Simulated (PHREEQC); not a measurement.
0.045 g of hydrous ferric oxide (600 m²/g; 0.2 weak and 0.005 strong sites per Fe, Dzombak-Morel constants, diffuse double layer) in 1 kg of water with 0.1 mol/kgw of an inert sodium salt and 7.7e-06 mol CdCl2, at 25 °C; the pH is set by adding NaOH or the inert anion's acid. Oxygen alone is held at its pressure in air (log pO2 = -0.68). The system is closed to CO2. No solid was allowed to form.

The series has 13 steps of pH, from 3 to 11.

The numbers come from PHREEQC with the ion-association model, wateq4f.dat.

Near which pH is half of the Cd sorbed, and on which side is more sorbed?

Near pH 7.5, with more sorbed at higher pH.

The oxide is taken as insoluble; below pH 4 it would dissolve.
